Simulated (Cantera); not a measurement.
Feed: 1 mol TiCl4, 1.3 mol O2, 1.9 mol N2, equilibrated at 1798.15 K and 1.00 Torr.

Equilibrium computed with Cantera from the NASA thermochemical tables; the gas is ideal and each condensed phase is pure. Candidate condensed phases: Ti, TiCl2, TiCl3, TiCl4, TiN, TiO, TiO2, Ti2O3, Ti3O5, Ti4O7; 21 gas species. Kinetics and transport are ignored.

Base state: Cl 0.637, N2 0.307, O2 0.0476, Cl2 0.00552, NO 0.00123, O 0.000715, ClO 9.06e-5, TiOCl2 3.95e-5 (mole fractions); condensed: TiO2(rutile).

Problem. What changes in the equilibrium state with this change: O2 from 1.3 to 0.063 mol?

Solution. 
```json
[
 {"species": "N2", "before": "0.307", "after": "0.519"},
 {"species": "Cl", "before": "0.637", "after": "0.222"},
 {"species": "TiCl3", "before": "2.10e-6", "after": "0.152"},
 {"species": "O2", "before": "0.0476", "after": "2.78e-8"},
 {"species": "TiCl4", "before": "3.94e-6", "after": "0.0993"},
 {"species": "TiCl2", "before": "6.10e-9", "after": "0.00127"},
 {"species": "ClO", "before": "9.06e-5", "after": "2.41e-8"},
 {"species": "O", "before": "0.000715", "after": "5.46e-7"},
 {"species": "TiO2(rutile), mol", "before": "1.000", "after": "0.0515"}
]
```
The tables' values for TiCl2 are old estimates; treat these amounts as uncertain.
